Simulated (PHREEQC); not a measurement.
PHREEQC input (ion-association model, phreeqc.dat):

```
SOLUTION 1
  temp 40
  units mmol/kgw
  pH 7 charge
END
USE solution 1
INCREMENTAL_REACTIONS true
KINETICS 1
  Quartz
    -formula SiO2
    -m0 0.11
    -parms 2 1
  -steps 100000 58000 93000 147000 233000 369000 580000 930000 1.47e+06 2.33e+06 3.69e+06 5.8e+06 9.3e+06 1.47e+07 2.33e+07 3.69e+07
  -cvode true
EQUILIBRIUM_PHASES 1
  O2(g) -0.68 10
SELECTED_OUTPUT 1
  -reset false
  -pH true
  -pe true
  -ionic_strength true
  -water true
  -kinetic_reactants Quartz
  -totals Si
  -molalities H+ H4SiO4 OH- O2 H3SiO4- H2SiO4-2
  -saturation_indices Quartz SiO2(a)
PRINT
  -reset false
END
```

Selected output (columns that matter, 16 of 16 rows; time (s) added in front):

```
time (s)	pH	mu	Si	m_H+	m_H4SiO4	m_OH-	si_Quartz	si_SiO2(a)	dk_Quartz
100000	6.7667	1.712e-07	2.544e-09	1.712e-07	2.5404e-09	1.712e-07	-4.825	-6.0007	-2.544e-09
158000	6.7667	1.712e-07	4.0194e-09	1.712e-07	4.0139e-09	1.712e-07	-4.6263	-5.8021	-1.4755e-09
251000	6.7667	1.712e-07	6.3853e-09	1.712e-07	6.3764e-09	1.7119e-07	-4.4253	-5.6011	-2.3658e-09
398000	6.7667	1.7121e-07	1.0125e-08	1.7121e-07	1.0111e-08	1.7119e-07	-4.2251	-5.4009	-3.7394e-09
631000	6.7667	1.7121e-07	1.6052e-08	1.7121e-07	1.6029e-08	1.7119e-07	-4.025	-5.2007	-5.9269e-09
1e+06	6.7667	1.7122e-07	2.5437e-08	1.7122e-07	2.5402e-08	1.7118e-07	-3.825	-5.0008	-9.3858e-09
1.58e+06	6.7667	1.7123e-07	4.0189e-08	1.7123e-07	4.0133e-08	1.7117e-07	-3.6264	-4.8021	-1.4751e-08
2.51e+06	6.7666	1.7124e-07	6.3838e-08	1.7124e-07	6.375e-08	1.7115e-07	-3.4254	-4.6012	-2.365e-08
3.98e+06	6.7665	1.7127e-07	1.0121e-07	1.7127e-07	1.0107e-07	1.7113e-07	-3.2253	-4.401	-3.7373e-08
6.31e+06	6.7664	1.7131e-07	1.6043e-07	1.7131e-07	1.602e-07	1.7109e-07	-3.0252	-4.201	-5.9214e-08
1e+07	6.7663	1.7138e-07	2.5415e-07	1.7137e-07	2.538e-07	1.7102e-07	-2.8254	-4.0012	-9.3721e-08
1.58e+07	6.766	1.7148e-07	4.0134e-07	1.7148e-07	4.0079e-07	1.7092e-07	-2.627	-3.8027	-1.4719e-07
2.51e+07	6.7656	1.7164e-07	6.3708e-07	1.7164e-07	6.362e-07	1.7076e-07	-2.4263	-3.6021	-2.3574e-07
3.98e+07	6.7649	1.719e-07	1.009e-06	1.719e-07	1.0076e-06	1.7051e-07	-2.2266	-3.4023	-3.7195e-07
6.31e+07	6.7639	1.723e-07	1.5969e-06	1.723e-07	1.5947e-06	1.701e-07	-2.0272	-3.203	-5.8791e-07
1e+08	6.7623	1.7294e-07	2.5238e-06	1.7294e-07	2.5203e-06	1.6948e-07	-1.8284	-3.0042	-9.2683e-07
```

Constants without temperature data keep their 25 °C values here.
